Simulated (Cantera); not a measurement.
Mixture: 3.55 % C₂H₄, 12.7 % O₂, 83.8 % N₂, equivalence ratio 0.84, at 7500 Torr, adiabatic and at constant volume. Ignition delay is the time to a rise of 400 K.

Detailed kinetics in Cantera: GRI-Mech 3.0 (53 species, 325 reactions). GRI-Mech 3.0 was tuned for natural gas; its chemistry of ethylene as a main component is partial and can be far from experiment.

Question: Predict: delay at 1075 K; delay at 1225 K; delay at 1375 K; delay at 1525 K; delay at 1675 K; apparent activation energy between 1525 and 1675 K.

Answer: delay at 1075 K: 29.2 ms
delay at 1225 K: 0.660 ms
delay at 1375 K: 27.0 µs
delay at 1525 K: 6.29 µs
delay at 1675 K: 3.08 µs
apparent activation energy between 1525 and 1675 K: 100 kJ/mol
